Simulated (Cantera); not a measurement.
## Adiabatic ignition

An adiabatic, constant-volume homogeneous reactor starts with 2.99 % C2H4, 20.4 % O2, 76.6 % N2, equivalence ratio 0.44, at 1250 K and 0.660 bar.

Computed with Cantera and GRI-Mech 3.0 (53 species, 325 reactions). GRI-Mech 3.0 was tuned for natural gas; its chemistry of ethylene as a main component is partial and can be far from experiment.

```tsv
t (s)	T (K)	P (bar)	x C2H4	x O2	x C2H	x OH	x NO2
6.00e-6	1250	0.660	0.0299	0.204	<1e-12	1.28e-12	<1e-12
1.91e-5	1250	0.660	0.0299	0.204	<1e-12	9.20e-12	<1e-12
6.07e-5	1250	0.660	0.0299	0.204	<1e-12	3.42e-10	<1e-12
0.000193	1252	0.661	0.0295	0.204	2.85e-11	4.11e-5	<1e-12
0.000614	2407	1.28	<1e-12	0.112	<1e-12	0.00904	2.03e-7
0.00195	2459	1.31	<1e-12	0.112	<1e-12	0.00752	1.05e-6
0.00621	2453	1.30	<1e-12	0.110	<1e-12	0.00737	3.27e-6
0.0198	2442	1.30	<1e-12	0.108	<1e-12	0.00708	7.59e-6
0.0629	2434	1.29	<1e-12	0.106	<1e-12	0.00688	1.07e-5
0.200	2433	1.29	<1e-12	0.106	<1e-12	0.00686	1.09e-5
```
x: mole fraction; the columns are a selection and need not sum to one.

- time of steepest temperature rise: 0.245 ms
- temperature at 0.200 s: 2433 K
- equilibrium temperature: 2433 K
- x(C2H4) at 0.200 s: <1e-12 (gas-phase equilibrium <1e-12)
- x(O2) at 0.200 s: 0.106 (gas-phase equilibrium 0.106)
- x(C2H) at 0.200 s: <1e-12 (gas-phase equilibrium <1e-12)
